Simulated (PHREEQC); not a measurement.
Part of a PHREEQC output (ion-association model, wateq4f.dat) (species under 1e-09 mol/kgw left out):

```
Initial solution 1.

-----------------------------Solution composition------------------------------

	Elements           Molality       Moles

	Al                9.000e-04   9.000e-04
	C(4)              1.624e-02   1.624e-02  Equilibrium with CO2(g)
	K                 1.600e-02   1.600e-02
	Na                9.000e-04   9.000e-04

----------------------------Description of solution----------------------------

                                       pH  =   7.965      Charge balance
                                       pe  =   4.000
                        Activity of water  =   0.999
                 Ionic strength (mol/kgw)  =   1.699e-02
                       Mass of water (kg)  =   1.000e+00
                 Total alkalinity (eq/kg)  =   1.960e-02
                       Total CO2 (mol/kg)  =   1.624e-02
                       Temperature (°C)  =  25.00
                  Electrical balance (eq)  =  -3.745e-11
 Percent error, 100*(Cat-|An|)/(Cat+|An|)  =  -0.00
                               Iterations  =   6
                                  Total H  = 1.110318e+02
                                  Total O  = 5.555820e+01

----------------------------Distribution of species----------------------------

                                               Log       Log       Log    mole V
   Species          Molality    Activity  Molality  Activity     Gamma  cm³/mol

   OH-             1.054e-06   9.223e-07    -5.977    -6.035    -0.058     (0)
   H+              1.212e-08   1.085e-08    -7.917    -7.965    -0.048      0.00
   H2O             5.551e+01   9.994e-01     1.744    -0.000     0.000     18.07
Al            9.000e-04
   Al(OH)4-        8.951e-04   7.873e-04    -3.048    -3.104    -0.056     (0)
   Al(OH)3         4.516e-06   4.534e-06    -5.345    -5.344     0.002     (0)
   Al(OH)2+        3.782e-07   3.340e-07    -6.422    -6.476    -0.054     (0)
C(4)          1.624e-02
   HCO3-           1.580e-02   1.395e-02    -1.801    -1.855    -0.054     (0)
   CO2             3.391e-04   3.405e-04    -3.470    -3.468     0.002     (0)
   CO3-2           9.917e-05   6.031e-05    -4.004    -4.220    -0.216     (0)
   NaHCO3          6.140e-06   6.164e-06    -5.212    -5.210     0.002     (0)
   NaCO3-          9.993e-07   8.825e-07    -6.000    -6.054    -0.054     (0)
K             1.600e-02
   K+              1.600e-02   1.401e-02    -1.796    -1.853    -0.058     (0)
Na            9.000e-04
   Na+             8.929e-04   7.858e-04    -3.049    -3.105    -0.055     (0)
   NaHCO3          6.140e-06   6.164e-06    -5.212    -5.210     0.002     (0)
   NaCO3-          9.993e-07   8.825e-07    -6.000    -6.054    -0.054     (0)

------------------------------Saturation indices-------------------------------

  Phase               SI** log IAP   log K(298 K,   1 atm)

  Al(OH)3(a)        0.80     11.60   10.80  Al(OH)3
  Boehmite          3.01     11.60    8.58  AlOOH
  CO2(g)           -2.00     -3.47   -1.47  CO2
  Diaspore          4.72     11.60    6.88  AlOOH
  Gibbsite          3.49     11.60    8.11  Al(OH)3
  H2(g)           -23.93    -27.08   -3.15  H2
  H2O(g)           -1.51     -0.00    1.51  H2O
  Nahcolite        -4.41     -4.96   -0.55  NaHCO3
  Natron           -9.12    -10.43   -1.31  Na2CO3:10H2O
  O2(g)           -35.33    -38.22   -2.89  O2
  Thermonatrite   -10.55    -10.43    0.12  Na2CO3:H2O
  Trona           -14.59    -15.39   -0.80  NaHCO3:Na2CO3:2H2O

**For a gas, SI = log10(fugacity). Fugacity = pressure * phi / 1 atm.
  For ideal gases, phi = 1.
```

Problem. What share of the C does its main species hold, and what mean charge does dissolved C carry?

Solution. HCO3- holds 97 % of the C; over all its species the charge per C is -0.98.

Precipitation was switched off in this run. Saturation is exceeded, for instance for Al(OH)3(a), Boehmite (slow to form); the values hold only as long as no solid forms. Rows of some solids may be left out of the saturation table. The pe isn't typed and stays at its default of 4, so the indices of metals, sulfur and redox gases mean little.
